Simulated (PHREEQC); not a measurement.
Brackish or sea water

A made-up water analysis in mg/kgw, 25 °C, pH 6.96:

```csv
constituent,mg/kgw
Na,2350
K,5.67
Ca,265
Mg,227
Cl,3210
S(6) as SO4,2050
Alkalinity as HCO3,0.159
Ba,2.75
```

Valence states are taken as typed.

The numbers come from PHREEQC with the Pitzer model, pitzer.dat.

Precipitation was switched off in this run.

### Question
Predict the specific conductance, charge-balance error, osmotic coefficient.

### Answer
specific conductance 12900 µS/cm; charge-balance error 0.4 %; osmotic coefficient 0.878.

### Question
In which forms is C present?

### Answer
HCO3- 84 %, CO2 16 % of the C.

Saturation is exceeded, for instance for Barite; the values hold only as long as no solid forms. Complexes and solids missing from the database can't appear.
